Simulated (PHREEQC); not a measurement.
Make-up at 25 °C: 1.3 mol MgCl2, 0.015 mol BaCl2 and 0.69 mol LiCl per kg of water. Closed to the air; pH follows from the charge balance.

All values are PHREEQC results (Pitzer model, pitzer.dat), not measurements.

```json
[
 {"quantity": "pH", "before": "5.53", "after": "-0.30"},
 {"quantity": "SI of Bischofite (MgCl2:6H2O)", "before": "-4.02", "after": "-3.84"},
 {"quantity": "SI of Brucite (Mg(OH)2)", "before": "-5.82", "after": "-17.26"}
]
```

### Question
Name the change that produced these shifts.
(A) diluted 2-fold with water
(B) 0.45 mol/kgw HBr added
(C) BaCl2 from 0.015 to 0.0135 mol/kgw

### Answer
B, 0.45 mol/kgw HBr added

Precipitation was switched off in this run. In brines, pH and single-ion activities rest on the MacInnes convention.
